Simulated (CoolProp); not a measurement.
CHF3 (R23) at 392.27 K and 0.359 MPa flows at 5.3 m/s in a round tube of 20 mm bore and 0.25 µm roughness, fully developed (64/Re and Nu = 3.66 if laminar; Colebrook and Gnielinski if turbulent). Each further row changes one setting.

Model: reference Helmholtz-energy equation of state, Penoncello 2003, in CoolProp.

```csv
case,Reynolds number,Darcy friction factor,pressure drop (Pa/m),heat-transfer coefficient (W/(m² K)),mass flow (kg/h)
as stated,43000,0.0216,(withheld),(withheld),(withheld)
velocity 10.6 m/s,86100,0.0186,(withheld),174,93.3
diameter 40 mm,86100,0.0186,(withheld),(withheld),(withheld)
```

**Question.** What belongs in the gaps?

**Answer.** 
- as stated, pressure drop (Pa/m): 118
- as stated, heat-transfer coefficient (W/(m² K)): 100
- as stated, mass flow (kg/h): 46.7
- velocity 10.6 m/s, pressure drop (Pa/m): 407
- diameter 40 mm, pressure drop (Pa/m): 50.8
- diameter 40 mm, heat-transfer coefficient (W/(m² K)): 86.9
- diameter 40 mm, mass flow (kg/h): 187

Viscosity comes from a separate model (Shan 2000). Thermal conductivity comes from a separate model (Shan 2000).
